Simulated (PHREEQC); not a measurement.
PHREEQC input (ion-association model, wateq4f.dat):

```
SOLUTION 1
  temp 40
  units mol/kgw
  pH 7 charge
  B 0.016
  F 0.064
  Cu(2) 0.008
  S(6) 0.00023
END
```

Output (species under 1e-12 mol/kgw left out):

```
Initial solution 1.

-----------------------------Solution composition------------------------------

	Elements           Molality       Moles

	B                 1.600e-02   1.600e-02
	Cu(2)             8.000e-03   8.000e-03
	F                 6.400e-02   6.400e-02
	S(6)              2.300e-04   2.300e-04

----------------------------Description of solution----------------------------

                                       pH  =   2.863      Charge balance
                                       pe  =   4.000
                        Activity of water  =   0.999
                 Ionic strength (mol/kgw)  =   2.506e-02
                       Mass of water (kg)  =   1.000e+00
                 Total alkalinity (eq/kg)  =  -4.846e-02
                       Temperature (°C)  =  40.00
                  Electrical balance (eq)  =   2.195e-14
 Percent error, 100*(Cat-|An|)/(Cat+|An|)  =   0.00
                               Iterations  =  12
                                  Total H  = 1.110263e+02
                                  Total O  = 5.551386e+01

----------------------------Distribution of species----------------------------

                                               Log       Log       Log    mole V
   Species          Molality    Activity  Molality  Activity     Gamma  cm³/mol

   H+              1.561e-03   1.371e-03    -2.806    -2.863    -0.056      0.00
   OH-             2.453e-11   2.087e-11   -10.610   -10.680    -0.070     (0)
   H2O             5.551e+01   9.994e-01     1.744    -0.000     0.000     18.16
B             1.600e-02
   BF4-            1.282e-02   1.083e-02    -1.892    -1.965    -0.073     (0)
   H3BO3           1.523e-03   1.532e-03    -2.817    -2.815     0.003     (0)
   BF3OH-          1.157e-03   9.770e-04    -2.937    -3.010    -0.073     (0)
   BF2(OH)2-       4.941e-04   4.173e-04    -3.306    -3.380    -0.073     (0)
   BF(OH)3-        1.695e-06   1.431e-06    -5.771    -5.844    -0.073     (0)
   H2BO3-          9.877e-10   8.342e-10    -9.005    -9.079    -0.073     (0)
Cu(2)         8.000e-03
   Cu+2            7.715e-03   4.314e-03    -2.113    -2.365    -0.252     (0)
   CuF+            2.113e-04   1.808e-04    -3.675    -3.743    -0.068     (0)
   CuSO4           7.353e-05   7.396e-05    -4.134    -4.131     0.003     (0)
   CuOH+           3.682e-08   3.144e-08    -7.434    -7.503    -0.069     (0)
   Cu2(OH)2+2      3.331e-09   1.786e-09    -8.477    -8.748    -0.271     (0)
   Cu(OH)2         4.760e-11   4.787e-11   -10.322   -10.320     0.003     (0)
F             6.400e-02
   BF4-            1.282e-02   1.083e-02    -1.892    -1.965    -0.073     (0)
   HF              5.457e-03   5.488e-03    -2.263    -2.261     0.003     (0)
   F-              2.375e-03   2.021e-03    -2.624    -2.694    -0.070     (0)
   BF3OH-          1.157e-03   9.770e-04    -2.937    -3.010    -0.073     (0)
   BF2(OH)2-       4.941e-04   4.173e-04    -3.306    -3.380    -0.073     (0)
   CuF+            2.113e-04   1.808e-04    -3.675    -3.743    -0.068     (0)
   HF2-            5.471e-05   4.656e-05    -4.262    -4.332    -0.070     (0)
   H2F2            4.475e-05   4.501e-05    -4.349    -4.347     0.003     (0)
   BF(OH)3-        1.695e-06   1.431e-06    -5.771    -5.844    -0.073     (0)
S(6)          2.300e-04
   SO4-2           1.397e-04   7.609e-05    -3.855    -4.119    -0.264     (0)
   CuSO4           7.353e-05   7.396e-05    -4.134    -4.131     0.003     (0)
   HSO4-           1.673e-05   1.434e-05    -4.776    -4.844    -0.067     (0)

------------------------------Saturation indices-------------------------------

  Phase               SI** log IAP   log K(313 K,   1 atm)

  Antlerite        -8.05      0.24    8.29  Cu3(OH)4SO4
  Brochantite     -11.74      3.60   15.34  Cu4(OH)6SO4
  Chalcanthite     -3.90     -6.49   -2.59  CuSO4:5H2O
  Cu(OH)2          -4.74      3.36    8.10  Cu(OH)2
  CuF2             -6.67     -7.75   -1.09  CuF2
  CuF2:2H2O        -3.08     -7.75   -4.68  CuF2:2H2O
  CuOCuSO4        -13.40     -3.12   10.28  CuO:CuSO4
  CuSO4            -8.86     -6.48    2.37  CuSO4
  H2(g)           -13.73    -16.94   -3.21  H2
  H2O(g)           -1.14     -0.00    1.14  H2O
  Langite         -11.80      3.60   15.40  Cu4(OH)6SO4:H2O
  O2(g)           -50.91    -53.90   -2.98  O2
  Tenorite         -3.72      3.36    7.08  CuO

**For a gas, SI = log10(fugacity). Fugacity = pressure * phi / 1 atm.
  For ideal gases, phi = 1.
```

Precipitation was switched off in this run. At this temperature some constants are extrapolated from 25 °C, and those without enthalpy data are left unchanged. Real BF4- forms and hydrolyses slowly; the run takes it at equilibrium. Rows of some solids may be left out of the saturation table. The pe isn't typed and stays at its default of 4, so the indices of metals, sulfur and redox gases mean little. Solids whose constants lack an enthalpy keep their 25 °C log K in the table.
